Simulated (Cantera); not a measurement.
A closed system holds: 1 mol Ti(NMe2)4, 0.43 mol O2, 1.7 mol N2, at 1673.15 K and 32.0 mbar.

Equilibrium computed with Cantera from the NASA thermochemical tables; the gas is ideal and each condensed phase is pure. The feed counts by its element totals alone. TiC: taken at fixed stoichiometry. Rates play no part.

```
species             before    after
----------------  --------  -------
H2                   0.723    0.716
N2                   0.223    0.222
CO                  0.0519   0.0517
H                 0.000542  0.00881
CH4                2.03e-5  7.47e-8
C2H2 (acetylene)   4.13e-5  4.09e-5
HCN                0.00127  0.00126
HNC                3.54e-5  3.51e-5
C(graphite), mol      6.12     6.12
TiC(s), mol           1.00     1.00
```
Gas species are given as mole fractions.

**Question.** What was changed between the two runs?
A) pressure from 32.0 mbar to 3.60 mbar
B) O2 from 0.43 to 0.69 mol
C) temperature from 1673.15 K to 2000 K
D) pressure from 32.0 mbar to 12.0 Pa

**Answer.** D, pressure from 32.0 mbar to 12.0 Pa
